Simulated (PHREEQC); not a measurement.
PHREEQC input (ion-association model, phreeqc.dat):

```
SOLUTION 1
  temp 83
  units mg/kgw
  pH 3.22
  pe 12.7
  Na 176 charge
  K 29.5
  Ca 84.4
  Mg 28.3
  Cl 68.8
  S(6) 701 as SO4
  Cu(2) 0.136
  Al 6.78
  Fe(3) 2.35
END
```

Output:

```
Initial solution 1.

-----------------------------Solution composition------------------------------

	Elements           Molality       Moles

	Al                2.513e-04   2.513e-04
	Ca                2.106e-03   2.106e-03
	Cl                1.941e-03   1.941e-03
	Cu(2)             2.140e-06   2.140e-06
	Fe(3)             4.208e-05   4.208e-05
	K                 7.544e-04   7.544e-04
	Mg                1.164e-03   1.164e-03
	Na                6.925e-03   6.925e-03  Charge balance
	S(6)              7.297e-03   7.297e-03

----------------------------Description of solution----------------------------

                                       pH  =   3.220
                                       pe  =  12.700
    Specific Conductance (µS/cm,  83°C)  = 4100
                        Density (g/cm³)  =   0.97083
                               Volume (L)  =   1.03116
                        Activity of water  =   1.000
                 Ionic strength (mol/kgw)  =   1.973e-02
                       Mass of water (kg)  =   1.000e+00
                 Total alkalinity (eq/kg)  =  -1.515e-03
                       Temperature (°C)  =  83.00
                  Electrical balance (eq)  =   2.012e-16
 Percent error, 100*(Cat-|An|)/(Cat+|An|)  =   0.00
                               Iterations  =   9
                                  Total H  = 1.110140e+02
                                  Total O  = 5.553549e+01

----------------------------Distribution of species----------------------------

                                               Log       Log       Log    mole V
   Species          Molality    Activity  Molality  Activity     Gamma  cm³/mol

   H+              6.864e-04   6.026e-04    -3.163    -3.220    -0.057      0.00
   OH-             5.721e-10   4.878e-10    -9.243    -9.312    -0.069     -4.61
   H2O             5.551e+01   9.997e-01     1.744    -0.000     0.000     18.58
Al            2.513e-04
   AlSO4+          1.872e-04   1.606e-04    -3.728    -3.794    -0.067     (0)
   Al+3            3.275e-05   1.014e-05    -4.485    -4.994    -0.509    -46.24
   Al(SO4)2-       1.978e-05   1.697e-05    -4.704    -4.770    -0.067     (0)
   AlOH+2          8.804e-06   4.870e-06    -5.055    -5.312    -0.257    -30.04
   Al(OH)2+        2.738e-06   2.361e-06    -5.563    -5.627    -0.064     (0)
   AlHSO4+2        3.801e-08   2.042e-08    -7.420    -7.690    -0.270     (0)
   Al(OH)3         1.021e-08   1.025e-08    -7.991    -7.989     0.002     (0)
   Al(OH)4-        1.738e-10   1.491e-10    -9.760    -9.827    -0.067     (0)
Ca            2.106e-03
   Ca+2            1.525e-03   8.422e-04    -2.817    -3.075    -0.258    -18.48
   CaSO4           5.726e-04   5.752e-04    -3.242    -3.240     0.002      8.69
   CaHSO4+         8.257e-06   7.069e-06    -5.083    -5.151    -0.067     (0)
   CaOH+           2.709e-13   2.319e-13   -12.567   -12.635    -0.067     (0)
Cl            1.941e-03
   Cl-             1.941e-03   1.657e-03    -2.712    -2.781    -0.069     17.38
   CuCl+           4.629e-08   3.959e-08    -7.335    -7.402    -0.068     -7.36
   FeCl+2          1.489e-08   8.159e-09    -7.827    -8.088    -0.261     (0)
   CuCl2           5.929e-11   5.956e-11   -10.227   -10.225     0.002     67.73
   FeCl2+          1.506e-11   1.296e-11   -10.822   -10.887    -0.065     (0)
   FeCl3           2.138e-15   2.147e-15   -14.670   -14.668     0.002     (0)
   CuCl3-          9.678e-16   8.278e-16   -15.014   -15.082    -0.068     (0)
   CuCl4-2         3.860e-20   2.116e-20   -19.413   -19.675    -0.261     (0)
Cu(2)         2.140e-06
   Cu+2            1.469e-06   8.235e-07    -5.833    -6.084    -0.251    -27.98
   CuSO4           6.245e-07   6.274e-07    -6.204    -6.202     0.002     17.03
   CuCl+           4.629e-08   3.959e-08    -7.335    -7.402    -0.068     -7.36
   CuCl2           5.929e-11   5.956e-11   -10.227   -10.225     0.002     67.73
   CuOH+           1.597e-11   1.366e-11   -10.797   -10.864    -0.068     (0)
   Cu(OH)2         4.714e-14   4.736e-14   -13.327   -13.325     0.002     (0)
   Cu2(OH)2+2      1.886e-14   1.013e-14   -13.724   -13.994    -0.270     (0)
   CuCl3-          9.678e-16   8.278e-16   -15.014   -15.082    -0.068     (0)
   CuCl4-2         3.860e-20   2.116e-20   -19.413   -19.675    -0.261     (0)
   Cu(OH)3-        5.530e-24   4.734e-24   -23.257   -23.325    -0.067     (0)
   Cu(OH)4-2       2.917e-33   1.567e-33   -32.535   -32.805    -0.270     (0)
Fe(3)         4.208e-05
   Fe(OH)2+        2.624e-05   2.263e-05    -4.581    -4.645    -0.064     (0)
   FeOH+2          1.192e-05   6.533e-06    -4.924    -5.185    -0.261     (0)
   FeSO4+          3.484e-06   2.998e-06    -5.458    -5.523    -0.065     (0)
   Fe(SO4)2-       2.470e-07   2.115e-07    -6.607    -6.675    -0.067     (0)
   Fe+3            1.130e-07   3.498e-08    -6.947    -7.456    -0.509     (0)
   Fe(OH)3         3.997e-08   4.016e-08    -7.398    -7.396     0.002     (0)
   FeCl+2          1.489e-08   8.159e-09    -7.827    -8.088    -0.261     (0)
   FeHSO4+2        1.373e-08   7.376e-09    -7.862    -8.132    -0.270     (0)
   Fe2(OH)2+4      1.854e-09   1.545e-10    -8.732    -9.811    -1.079     (0)
   FeCl2+          1.506e-11   1.296e-11   -10.822   -10.887    -0.065     (0)
   Fe(OH)4-        4.959e-13   4.277e-13   -12.305   -12.369    -0.064     (0)
   Fe3(OH)4+5      4.019e-13   8.278e-15   -12.396   -14.082    -1.686     (0)
   FeCl3           2.138e-15   2.147e-15   -14.670   -14.668     0.002     (0)
H(0)          1.256e-35
   H2              6.281e-36   6.310e-36   -35.202   -35.200     0.002     28.57
K             7.544e-04
   K+              7.231e-04   6.170e-04    -3.141    -3.210    -0.069     10.10
   KSO4-           3.129e-05   2.698e-05    -4.505    -4.569    -0.064     33.96
Mg            1.164e-03
   MgSO4           6.389e-04   6.418e-04    -3.195    -3.193     0.002      7.03
   Mg+2            5.252e-04   2.938e-04    -3.280    -3.532    -0.252    -23.75
   MgOH+           1.636e-10   1.419e-10    -9.786    -9.848    -0.062     (0)
Na            6.925e-03
   Na+             6.802e-03   5.842e-03    -2.167    -2.233    -0.066      0.28
   NaSO4-          1.232e-04   1.063e-04    -3.909    -3.974    -0.064      9.73
   NaOH            2.837e-22   2.850e-22   -21.547   -21.545     0.002     (0)
O(0)          9.737e-07
   O2              4.869e-07   4.891e-07    -6.313    -6.311     0.002     33.28
S(6)          7.297e-03
   SO4-2           4.876e-03   2.668e-03    -2.312    -2.574    -0.262     15.42
   HSO4-           8.155e-04   6.982e-04    -3.089    -3.156    -0.067     41.39
   MgSO4           6.389e-04   6.418e-04    -3.195    -3.193     0.002      7.03
   CaSO4           5.726e-04   5.752e-04    -3.242    -3.240     0.002      8.69
   AlSO4+          1.872e-04   1.606e-04    -3.728    -3.794    -0.067     (0)
   NaSO4-          1.232e-04   1.063e-04    -3.909    -3.974    -0.064      9.73
   KSO4-           3.129e-05   2.698e-05    -4.505    -4.569    -0.064     33.96
   Al(SO4)2-       1.978e-05   1.697e-05    -4.704    -4.770    -0.067     (0)
   CaHSO4+         8.257e-06   7.069e-06    -5.083    -5.151    -0.067     (0)
   FeSO4+          3.484e-06   2.998e-06    -5.458    -5.523    -0.065     (0)
   CuSO4           6.245e-07   6.274e-07    -6.204    -6.202     0.002     17.03
   Fe(SO4)2-       2.470e-07   2.115e-07    -6.607    -6.675    -0.067     (0)
   AlHSO4+2        3.801e-08   2.042e-08    -7.420    -7.690    -0.270     (0)
   FeHSO4+2        1.373e-08   7.376e-09    -7.862    -8.132    -0.270     (0)

------------------------------Saturation indices-------------------------------

  Phase               SI** log IAP   log K(356 K,   1 atm)

  Al(OH)3(a)       -2.97      4.67    7.64  Al(OH)3
  Alunite           3.38     -4.02   -7.40  KAl3(SO4)2(OH)6
  Fe(OH)3(a)       -2.69      2.20    4.89  Fe(OH)3
  Gibbsite         -0.72      4.67    5.39  Al(OH)3
  Goethite          4.93      2.20   -2.73  FeOOH
  Gypsum           -0.89     -5.65   -4.76  CaSO4:2H2O
  H2(g)           -32.07    -35.20   -3.13  H2
  H2O(g)           -0.28     -0.00    0.28  H2O
  Halite           -6.62     -5.01    1.61  NaCl
  Hematite         12.10      4.41   -7.69  Fe2O3
  Jarosite-K        1.54    -11.41  -12.94  KFe3(SO4)2(OH)6
  O2(g)            -3.20     -6.31   -3.11  O2
  Sylvite          -7.13     -5.99    1.14  KCl

**For a gas, SI = log10(fugacity). Fugacity = pressure * phi / 1 atm.
  For ideal gases, phi = 1.
```

This is a speciation only: nothing precipitates in the calculation. The solution is supersaturated, for example in Jarosite-K, Hematite (slow to form), so a real one may precipitate; this is no full list. Away from 25 °C the constants follow the database's enthalpies or fits; those with neither stay at their 25 °C values. Rows of some solids may be left out of the saturation table. Solids whose constants lack an enthalpy keep their 25 °C log K in the table.
